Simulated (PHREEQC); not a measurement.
PHREEQC input (Pitzer model, pitzer.dat):

```
SOLUTION 1
  temp 25
  units mg/kgw
  pH 1.87
  Na 2950
  K 142
  Ca 20.3
  Mg 70.4
  Cl 1990 charge
  S(6) 5520 as SO4
  Mn 57
  Sr 31.6
END
```

Output (species under 1e-10 mol/kgw left out):

```
Initial solution 1.

-----------------------------Solution composition------------------------------

	Elements           Molality       Moles

	Ca                5.065e-04   5.065e-04
	Cl                6.186e-02   6.186e-02  Charge balance
	K                 3.632e-03   3.632e-03
	Mg                2.897e-03   2.897e-03
	Mn                1.038e-03   1.038e-03
	Na                1.283e-01   1.283e-01
	S(6)              5.746e-02   5.746e-02
	Sr                3.606e-04   3.606e-04

----------------------------Description of solution----------------------------

                                       pH  =   1.870
                                       pe  =   4.000
    Specific Conductance (µS/cm,  25°C)  = 19187
                        Density (g/cm³)  =   1.00572
                               Volume (L)  =   1.00527
                        Activity of water  =   0.996
                 Ionic strength (mol/kgw)  =   2.063e-01
                       Mass of water (kg)  =   1.000e+00
                 Total alkalinity (eq/kg)  =  -3.523e-02
                       Temperature (°C)  =  25.00
                  Electrical balance (eq)  =  -8.258e-12
 Percent error, 100*(Cat-|An|)/(Cat+|An|)  =  -0.00
                               Iterations  =  13
                         Gamma iterations  =   4
                      Osmotic coefficient  =   0.86319
                         Density of water  =   0.99704
                                  Total H  = 1.110477e+02
                                  Total O  = 5.573606e+01

----------------------------Distribution of species----------------------------

                                                    MacInnes  MacInnes
                                MacInnes       Log       Log       Log    mole V
   Species          Molality    Activity  Molality  Activity     Gamma  cm³/mol

   H+              1.886e-02   1.349e-02    -1.724    -1.870    -0.146      0.00
   H2O             5.551e+01   9.957e-01     1.744    -0.002     0.000     18.07
Ca            5.065e-04
   Ca+2            5.065e-04   1.016e-04    -3.295    -3.993    -0.698    -17.20
Cl            6.186e-02
   Cl-             6.186e-02   4.420e-02    -1.209    -1.355    -0.146     18.46
K             3.632e-03
   K+              3.632e-03   2.563e-03    -2.440    -2.591    -0.151      9.35
Mg            2.897e-03
   Mg+2            2.897e-03   6.795e-04    -2.538    -3.168    -0.630    -20.91
Mn            1.038e-03
   Mn+2            1.038e-03   2.111e-04    -2.984    -3.676    -0.692    -17.51
Na            1.283e-01
   Na+             1.283e-01   9.299e-02    -0.892    -1.032    -0.140     -0.92
S(6)          5.746e-02
   SO4-2           4.109e-02   9.199e-03    -1.386    -2.036    -0.650     16.53
   HSO4-           1.637e-02   1.182e-02    -1.786    -1.927    -0.141     40.66
Sr            3.606e-04
   Sr+2            3.606e-04   6.996e-05    -3.443    -4.155    -0.712    -16.93

------------------------------Saturation indices-------------------------------

  Phase               SI** log IAP   log K(298 K,   1 atm)

  Arcanite         -5.34     -7.22   -1.88  K2SO4
  Bischofite      -10.48     -5.89    4.59  MgCl2:6H2O
  Brucite         -16.54    -27.42  -10.88  Mg(OH)2
  Carnallite      -14.26     -9.83    4.42  KMgCl3:6H2O
  Celestite         0.47     -6.19   -6.66  SrSO4
  Epsomite         -3.37     -5.22   -1.85  MgSO4:7H2O
  Glaserite        -9.07    -12.88   -3.80  NaK3(SO4)2
  Glauberite       -4.78    -10.13   -5.35  Na2Ca(SO4)2
  Goergeyite       -8.00    -37.37  -29.37  K2Ca5(SO4)6H2O
  Gypsum           -1.43     -6.03   -4.60  CaSO4:2H2O
  H2O(g)           -1.50     -0.00    1.50  H2O
  Halite           -3.97     -2.39    1.58  NaCl
  Hexahydrite      -3.65     -5.22   -1.57  MgSO4:6H2O
  Kainite          -8.96     -9.16   -0.19  KMgClSO4:3H2O
  Kieserite        -4.94     -5.21   -0.27  MgSO4:H2O
  Leonhardite      -4.32     -5.21   -0.89  MgSO4:4H2O
  Leonite          -8.45    -12.43   -3.98  K2Mg(SO4)2:4H2O
  MgCl2_2H2O      -20.44     -5.88   14.56  MgCl2:2H2O
  MgCl2_4H2O      -12.86     -5.88    6.98  MgCl2:4H2O
  Mirabilite       -2.88     -4.12   -1.24  Na2SO4:10H2O
  Misenite        -35.40    -46.20  -10.81  K8H6(SO4)7
  Pentahydrite     -3.93     -5.21   -1.28  MgSO4:5H2O
  Polyhalite      -10.74    -24.49  -13.74  K2MgCa2(SO4)4:2H2O
  Portlandite     -23.06    -28.25   -5.19  Ca(OH)2
  Schoenite        -8.11    -12.43   -4.33  K2Mg(SO4)2:6H2O
  Sylvite          -4.85     -3.95    0.90  KCl
  Syngenite        -6.82    -13.25   -6.43  K2Ca(SO4)2:H2O
  Thenardite       -3.80     -4.10   -0.30  Na2SO4

**For a gas, SI = log10(fugacity). Fugacity = pressure * phi / 1 atm.
  For ideal gases, phi = 1.
```

This is a speciation only: nothing precipitates in the calculation. Saturation is exceeded, for instance for Celestite; the values hold only as long as no solid forms. Rows of some solids may be left out of the saturation table. The pe isn't typed and stays at its default of 4, so the indices of metals, sulfur and redox gases mean little.
